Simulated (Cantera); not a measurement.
A Cantera script and what it prints.

```python
import numpy as np
import cantera as ct

gas_names = """
    O2 CL2
""".split()
cond_names = """
    Mg(cr) MgCL2(s) MgO(s)
""".split()


def load(file, names, dense=False):
    # The tables refer to 1 bar. Condensed volumes are neglected.
    table = {s.name: s for s in ct.Species.list_from_file(file)}
    out = []
    for n in names:
        d = dict(table[n].input_data)
        d["thermo"] = dict(d["thermo"], **{"reference-pressure": 1e5})
        if dense:
            d["equation-of-state"] = {"model": "constant-volume", "density": "1e6 g/cm^3"}
        out.append(ct.Species.from_dict(d))
    return out


species = {s.name: s for s in load("nasa_gas.yaml", gas_names) + load("nasa_condensed.yaml", cond_names)}
T = 650
g = {n: (s.thermo.h(T) - T * s.thermo.s(T)) / (ct.gas_constant * T * np.log(10)) for n, s in species.items()}
valid = cond_names  # the entries whose range holds T


def stable(la, lb):
    # potentials (over RT ln 10) of the two non-metals from log10 p(O2) and log10 p(CL2) in bar
    mu = {}
    mu["O"] = (g["O2"] + la) / 2
    mu["Cl"] = (g["CL2"] + lb) / 2
    cost = {}
    for n in valid:
        c = species[n].composition
        cost[n] = (g[n] - sum(c.get(e, 0) * m for e, m in mu.items())) / c["Mg"]
    return min(cost, key=cost.get)


results = []
for lb in [0, -3.5, -7, -10.5, -14, -17.5, -21, -24.5, -28]:
    row = [stable(la, lb) for la in [-23, -21.8, -20.6, -19.4, -18.2, -17, -15.8, -14.6, -13.4, -12.2, -11, -9.8, -8.6, -7.4, -6.2, -5, -3.8, -2.6, -1.4, -0.2, 1]]
    results.append(row)
    print(f"{lb:6.1f}  " + " ".join(f"{valid.index(n):x}" for n in row))
print("key: " + ", ".join(f"{i:x} {n}" for i, n in enumerate(valid)))
```

Result:

```
   0.0  1 1 1 1 1 1 1 1 1 1 1 1 1 1 1 1 1 1 1 1 2
  -3.5  1 1 1 1 1 1 1 1 1 1 1 1 1 1 2 2 2 2 2 2 2
  -7.0  1 1 1 1 1 1 1 1 1 2 2 2 2 2 2 2 2 2 2 2 2
 -10.5  1 1 1 2 2 2 2 2 2 2 2 2 2 2 2 2 2 2 2 2 2
 -14.0  2 2 2 2 2 2 2 2 2 2 2 2 2 2 2 2 2 2 2 2 2
 -17.5  2 2 2 2 2 2 2 2 2 2 2 2 2 2 2 2 2 2 2 2 2
 -21.0  2 2 2 2 2 2 2 2 2 2 2 2 2 2 2 2 2 2 2 2 2
 -24.5  2 2 2 2 2 2 2 2 2 2 2 2 2 2 2 2 2 2 2 2 2
 -28.0  2 2 2 2 2 2 2 2 2 2 2 2 2 2 2 2 2 2 2 2 2
key: 0 Mg(cr), 1 MgCL2(s), 2 MgO(s)
```

Source: NASA polynomial tables (part measured, part estimated), evaluated in Cantera. Not in the tables: oxide halides.
